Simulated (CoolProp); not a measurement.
A single-stage vapour-compression cycle with the fluid: evaporating at 328.15 K (dew point), condensing at 357.15 K (bubble point), superheat 8 K, subcooling 0 K, compressor efficiency 0.7, no pressure losses. The same conditions are run with several fluids, on thermodynamics alone (safety and materials aside).

Computed with CoolProp (reference Helmholtz-energy equation of state of each fluid (c-C4F8 (RC318): Platzer 1990; n-perfluorobutane: Gao 2022; ethanol: Schroeder 2014; fluoroethane (R161): Wu 2012; methanol: de Reuck 1993; diethyl ether: Thol 2014)). The equations of Platzer and Polt are older, rougher fits.

```csv
fluid,cooling COP,pressure ratio,discharge temperature (K),refrigerating effect (kJ/kg),volumetric capacity (kJ/m³)
c-C4F8 (RC318),5.60,1.99,(withheld),(withheld),3810
n-perfluorobutane,5.24,1.99,357.1,46.4,3010
ethanol,7.33,3.38,(withheld),815,507
fluoroethane (R161),(withheld),1.83,377.9,215,(withheld)
methanol,(withheld),(withheld),424.7,1060,864
diethyl ether,6.93,2.24,363.2,281,(withheld)
```

Some entries are withheld; supply them.


- c-C4F8 (RC318), discharge temperature (K): 358.8
- c-C4F8 (RC318), refrigerating effect (kJ/kg): 59.8
- ethanol, discharge temperature (K): 404.7
- fluoroethane (R161), cooling COP: 5.68
- fluoroethane (R161), volumetric capacity (kJ/m³): 9500
- methanol, cooling COP: 7.25
- methanol, pressure ratio: 3.02
- diethyl ether, volumetric capacity (kJ/m³): 1590

The compression ends wet for: n-perfluorobutane.
